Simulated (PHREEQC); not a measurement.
PHREEQC input (ion-association model, phreeqc.dat):

```
SOLUTION 1
  temp 25
  units mol/kgw
  pH 7 charge
  Cl 0.041
  S(6) 0.0704
  K 0.118
  Fe(3) 0.0076
END
```

Output:

```
Initial solution 1.

-----------------------------Solution composition------------------------------

	Elements           Molality       Moles

	Cl                4.100e-02   4.100e-02
	Fe(3)             7.600e-03   7.600e-03
	K                 1.180e-01   1.180e-01
	S(6)              7.040e-02   7.040e-02

----------------------------Description of solution----------------------------

                                       pH  =   1.803      Charge balance
                                       pe  =   4.000
    Specific Conductance (µS/cm,  25°C)  = 18882
                        Density (g/cm³)  =   1.00686
                               Volume (L)  =   1.00639
                        Activity of water  =   0.996
                 Ionic strength (mol/kgw)  =   1.724e-01
                       Mass of water (kg)  =   1.000e+00
                 Total alkalinity (eq/kg)  =  -5.620e-02
                       Temperature (°C)  =  25.00
                  Electrical balance (eq)  =  -4.620e-13
 Percent error, 100*(Cat-|An|)/(Cat+|An|)  =  -0.00
                               Iterations  =  14
                                  Total H  = 1.110535e+02
                                  Total O  = 5.578787e+01

----------------------------Distribution of species----------------------------

                                               Log       Log       Log    mole V
   Species          Molality    Activity  Molality  Activity     Gamma  cm³/mol

   H+              1.958e-02   1.573e-02    -1.708    -1.803    -0.095      0.00
   OH-             8.915e-13   6.409e-13   -12.050   -12.193    -0.143     -3.56
   H2O             5.551e+01   9.959e-01     1.744    -0.002     0.000     18.07
Cl            4.100e-02
   Cl-             4.089e-02   2.971e-02    -1.388    -1.527    -0.139     18.43
   FeCl+2          1.029e-04   3.227e-05    -3.988    -4.491    -0.504     (0)
   FeCl2+          5.722e-06   4.282e-06    -5.242    -5.368    -0.126     (0)
   FeCl3           1.223e-08   1.272e-08    -7.913    -7.895     0.017     (0)
Fe(3)         7.600e-03
   FeSO4+          5.434e-03   4.066e-03    -2.265    -2.391    -0.126     (0)
   Fe(SO4)2-       1.218e-03   9.173e-04    -2.914    -3.038    -0.123     (0)
   FeHSO4+2        5.329e-04   1.713e-04    -3.273    -3.766    -0.493     (0)
   Fe+3            2.579e-04   3.597e-05    -3.588    -4.444    -0.856     (0)
   FeCl+2          1.029e-04   3.227e-05    -3.988    -4.491    -0.504     (0)
   FeOH+2          4.689e-05   1.471e-05    -4.329    -4.833    -0.504     (0)
   FeCl2+          5.722e-06   4.282e-06    -5.242    -5.368    -0.126     (0)
   Fe2(OH)2+4      5.458e-07   5.821e-09    -6.263    -8.235    -1.972     (0)
   Fe(OH)2+        4.083e-07   3.084e-07    -6.389    -6.511    -0.122     (0)
   FeCl3           1.223e-08   1.272e-08    -7.913    -7.895     0.017     (0)
   Fe3(OH)4+5      4.522e-10   3.750e-13    -9.345   -12.426    -3.081     (0)
   Fe(OH)3         2.418e-12   2.515e-12   -11.617   -11.599     0.017     (0)
   Fe(OH)4-        1.924e-19   1.453e-19   -18.716   -18.838    -0.122     (0)
H(0)          3.366e-15
   H2              1.683e-15   1.751e-15   -14.774   -14.757     0.017     28.61
K             1.180e-01
   K+              1.103e-01   7.980e-02    -0.957    -1.098    -0.141      9.32
   KSO4-           7.655e-03   5.781e-03    -2.116    -2.238    -0.122     34.47
O(0)          0.000e+00
   O2              0.000e+00   0.000e+00   -62.887   -62.870     0.017     30.40
S(6)          7.040e-02
   SO4-2           3.340e-02   1.031e-02    -1.476    -1.987    -0.510     15.96
   HSO4-           2.094e-02   1.577e-02    -1.679    -1.802    -0.123     40.62
   KSO4-           7.655e-03   5.781e-03    -2.116    -2.238    -0.122     34.47
   FeSO4+          5.434e-03   4.066e-03    -2.265    -2.391    -0.126     (0)
   Fe(SO4)2-       1.218e-03   9.173e-04    -2.914    -3.038    -0.123     (0)
   FeHSO4+2        5.329e-04   1.713e-04    -3.273    -3.766    -0.493     (0)

------------------------------Saturation indices-------------------------------

  Phase               SI** log IAP   log K(298 K,   1 atm)

  Fe(OH)3(a)       -3.93      0.96    4.89  Fe(OH)3
  Goethite          1.96      0.96   -1.00  FeOOH
  H2(g)           -11.66    -14.76   -3.10  H2
  H2O(g)           -1.50     -0.00    1.50  H2O
  Hematite          5.93      1.93   -4.01  Fe2O3
  Jarosite-K        1.62     -7.59   -9.21  KFe3(SO4)2(OH)6
  O2(g)           -59.98    -62.87   -2.89  O2
  Sylvite          -3.53     -2.63    0.90  KCl

**For a gas, SI = log10(fugacity). Fugacity = pressure * phi / 1 atm.
  For ideal gases, phi = 1.
```

No solid was allowed to form. Saturation is exceeded, for instance for Jarosite-K, Hematite (slow to form); the values hold only as long as no solid forms. Rows of some solids may be left out of the saturation table. The pe isn't typed and stays at its default of 4, so the indices of metals, sulfur and redox gases mean little. The printed conductance leaves out ions that have no diffusion coefficient in the database.
